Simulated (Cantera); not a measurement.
**Ignition delay**

Mixture: C₂H₄ : O₂ : N₂ = 1 : 6.12 : 23 (molar parts), at 9.87 atm, adiabatic and at constant volume. Ignition delay is the time to a rise of 400 K.

Detailed kinetics in Cantera: GRI-Mech 3.0 (53 species, 325 reactions). GRI-Mech 3.0 was tuned for natural gas; its chemistry of ethylene as a main component is partial and can be far from experiment.

```csv
T0 (K),delay (ms)
1050,32.6
1125,6.11
1200,0.958
1275,0.175
1350,0.0381
1425,0.0130
1500,0.00679
```

apparent activation energy between 1350 and 1500 K: 190 kJ/mol
